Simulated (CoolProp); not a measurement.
A single-stage vapour-compression cycle with the fluid: evaporating at 259.15 K (dew point), condensing at 307.15 K (bubble point), superheat 8 K, subcooling 2 K, compressor efficiency 0.8, no pressure losses. The same conditions are run with several fluids, on thermodynamics alone (safety and materials aside).

Computed with CoolProp (reference Helmholtz-energy equation of state of each fluid (sulfur dioxide: Gao 2016; R125: Lemmon 2005; R141b: Lemmon 2006; R115: Lemmon 2016; isobutene: Lemmon 2005; isopentane: Lemmon 2006)).

```tsv
fluid	cooling COP	pressure ratio	discharge temperature (K)	refrigerating effect (kJ/kg)	volumetric capacity (kJ/m³)
sulfur dioxide	3.57	6.21	415.4	335	834
R125	3.05	4.13	321.7	90.0	2270
R141b	3.77	7.62	338.3	197	149
R115	3.10	4.11	312.9	72.2	1510
isobutene	3.63	5.20	326.2	304	606
isopentane	3.65	6.88	317.9	284	169
```
